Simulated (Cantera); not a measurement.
Input: 1 mol TiCl₄, 0.24 mol NH₃, 17 mol N₂, held at 1875 °C and 1.00 bar.

Method: chemical equilibrium by Gibbs-energy minimisation in Cantera with the NASA 1993 tables (ideal gas, pure condensed phases). Candidate condensed phases: NH₄Cl, Ti, TiCl₂, TiCl₃, TiCl₄, TiN; 17 gas species. The tables' values for TiCl₂ are old estimates; treat these amounts as uncertain. The numbers say what is thermodynamically allowed, not how fast it happens.

Base state: N₂ 0.904, TiCl₃ 0.0395, HCl 0.0371, TiCl₄ 0.0116, Cl 0.00574, TiCl₂ 0.00171, H₂ 0.000390, H 8.24e-5 (mole fractions); condensed: gas only.

Question: What changes in the equilibrium state with this change: NH₃ from 0.24 to 36 mol?

Answer: 
```
species        before     after
-----------  --------  --------
H₂           0.000390     0.572
N₂              0.904     0.381
HCl            0.0371    0.0436
TiCl₃          0.0395   5.64e-5
TiCl₄          0.0116   5.06e-7
TiCl₂         0.00171   7.98e-5
Cl₂           2.11e-5   1.98e-8
H             8.24e-5   0.00316
Cl            0.00574  0.000176
TiN(s), mol         0     0.987
```
TiN: taken at fixed stoichiometry.
